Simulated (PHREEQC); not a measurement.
HCl is added in steps, without added water, to 1 kg of water holding 0.13 mol/kgw KOH, 0.003 mol/kgw Na2B4O7 and 0.00018 mol/kgw H4SiO4, at 25 °C. The system is closed to CO2. Nothing may precipitate in this run.

Base run: PHREEQC, Pitzer model, pitzer.dat. Each further column changes one thing. The table gives pH.

| HCl added (mol) | base | H4SiO4 left out | KOH from 0.13 to 0.026 mol/kgw | KOH left out | solids may form |
|---|---|---|---|---|---|
| 0 | 12.98 | 12.99 | 12.22 | 9.20 | 12.98 |
| 0.016 | 12.92 | 12.92 | 11.51 | 2.05 | 12.92 |
| 0.04 | 12.81 | 12.81 | 2.17 | 1.54 | 12.81 |
| 0.064 | 12.66 | 12.66 | 1.58 | 1.31 | 12.66 |
| 0.08 | 12.53 | 12.53 | 1.40 | 1.21 | 12.53 |
| 0.096 | 12.33 | 12.33 | 1.28 | 1.13 | 12.33 |
| 0.12 | 11.47 | 11.49 | 1.14 | 1.03 | 11.47 |
| 0.144 | 2.20 | 2.20 | 1.04 | 0.95 | 2.20 |
| 0.16 | 1.73 | 1.73 | 0.98 | 0.90 | 1.73 |

 Solids allowed in the column 'solids may form': Halite, SiO2(a), Sylvite, Borax, Boric_acid,s, KB5O8:4H2O, K2B4O7:4H2O, NaBO2:4H2O, NaB5O8:5H2O, Teepleite.
